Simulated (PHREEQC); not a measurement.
PHREEQC input (ion-association model, phreeqc.dat):

```
SOLUTION 1
  temp 25
  units mol/kgw
  pH 7 charge
  P 0.071
  K 0.071
  C(4) 0.2
  Na 0.400036
  Cl 3.6e-05
END
```

Output (species under 1e-10 mol/kgw left out):

```
Initial solution 1.

-----------------------------Solution composition------------------------------

	Elements           Molality       Moles

	C(4)              2.000e-01   2.000e-01
	Cl                3.600e-05   3.600e-05
	K                 7.100e-02   7.100e-02
	Na                4.000e-01   4.000e-01
	P                 7.100e-02   7.100e-02

----------------------------Description of solution----------------------------

                                       pH  =   9.761      Charge balance
                                       pe  =   4.000
    Specific Conductance (µS/cm,  25°C)  = 25259
                        Density (g/cm³)  =   1.02432
                               Volume (L)  =   1.00638
                        Activity of water  =   0.989
                 Ionic strength (mol/kgw)  =   5.034e-01
                       Mass of water (kg)  =   1.000e+00
                 Total alkalinity (eq/kg)  =   4.000e-01
                       Total CO2 (mol/kg)  =   2.000e-01
                       Temperature (°C)  =  25.00
                  Electrical balance (eq)  =  -5.424e-12
 Percent error, 100*(Cat-|An|)/(Cat+|An|)  =  -0.00
                               Iterations  =   9
                                  Total H  = 1.111546e+02
                                  Total O  = 5.639029e+01

----------------------------Distribution of species----------------------------

                                               Log       Log       Log    mole V
   Species          Molality    Activity  Molality  Activity     Gamma  cm³/mol

   OH-             9.142e-05   5.777e-05    -4.039    -4.238    -0.199     -2.92
   H+              2.267e-10   1.732e-10    -9.645    -9.761    -0.117      0.00
   H2O             5.551e+01   9.889e-01     1.744    -0.005     0.000     18.07
C(4)          2.000e-01
   NaCO3-          7.221e-02   5.296e-02    -1.141    -1.276    -0.135      1.97
   HCO3-           6.736e-02   4.658e-02    -1.172    -1.332    -0.160     26.48
   CO3-2           5.515e-02   1.261e-02    -1.258    -1.899    -0.641     -2.47
   NaHCO3          5.262e-03   5.909e-03    -2.279    -2.229     0.050      1.80
   CO2             1.634e-05   1.835e-05    -4.787    -4.736     0.050     34.43
Cl            3.600e-05
   Cl-             3.600e-05   2.338e-05    -4.444    -4.631    -0.187     18.69
K             7.100e-02
   K+              6.939e-02   4.462e-02    -1.159    -1.350    -0.192      9.56
   KHPO4-          1.609e-03   1.112e-03    -2.793    -2.954    -0.160     39.32
Na            4.000e-01
   Na+             3.144e-01   2.256e-01    -0.502    -0.647    -0.144     -0.63
   NaCO3-          7.221e-02   5.296e-02    -1.141    -1.276    -0.135      1.97
   NaHPO4-         8.133e-03   5.624e-03    -2.090    -2.250    -0.160     69.39
   NaHCO3          5.262e-03   5.909e-03    -2.279    -2.229     0.050      1.80
P             7.100e-02
   HPO4-2          5.959e-02   1.279e-02    -1.225    -1.893    -0.668      9.27
   NaHPO4-         8.133e-03   5.624e-03    -2.090    -2.250    -0.160     69.39
   PO4-3           1.613e-03   3.327e-05    -2.792    -4.478    -1.685    -17.98
   KHPO4-          1.609e-03   1.112e-03    -2.793    -2.954    -0.160     39.32
   H2PO4-          5.159e-05   3.568e-05    -4.287    -4.448    -0.160     34.42

------------------------------Saturation indices-------------------------------

  Phase               SI** log IAP   log K(298 K,   1 atm)

  CO2(g)           -3.27     -4.74   -1.47  CO2
  H2(g)           -27.57    -30.67   -3.10  H2
  H2O(g)           -1.51     -0.00    1.50  H2O
  Halite           -6.85     -5.28    1.57  NaCl
  O2(g)           -28.15    -31.04   -2.89  O2
  Sylvite          -6.88     -5.98    0.90  KCl

**For a gas, SI = log10(fugacity). Fugacity = pressure * phi / 1 atm.
  For ideal gases, phi = 1.
```

No solid was allowed to form. Species that the database lacks are ignored. Rows of some solids may be left out of the saturation table. The pe isn't typed and stays at its default of 4, so the indices of metals, sulfur and redox gases mean little.
